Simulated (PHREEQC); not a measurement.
0.5 mol of CdOHCl (CdOHCl) is brought to equilibrium with 1 kg of water, with rising amounts of ZnCl2, at 25 °C. Oxygen alone is held at its pressure in air (log pO2 = -0.68). CO2 from the air is kept out. Only these solids could form: CdOHCl, Zincite(c), Zn5(OH)8Cl2, Cd(OH)2.

The numbers come from PHREEQC with the ion-association model, wateq4f.dat.

Question: Predict pH, dissolved Cl (mol/kgw), Zn5(OH)8Cl2 (mol) at ZnCl2 added (mol) = 0.0208, 0.0417, 0.0833, 0.104.

Answer: 
```csv
ZnCl2 added (mol),pH,dissolved Cl (mol/kgw),Zn5(OH)8Cl2 (mol)
0.0208,7.21,0.0809,0
0.0417,7.01,0.130,0.00782
0.0833,6.73,0.258,0.0152
0.104,6.65,0.321,0.0189
```
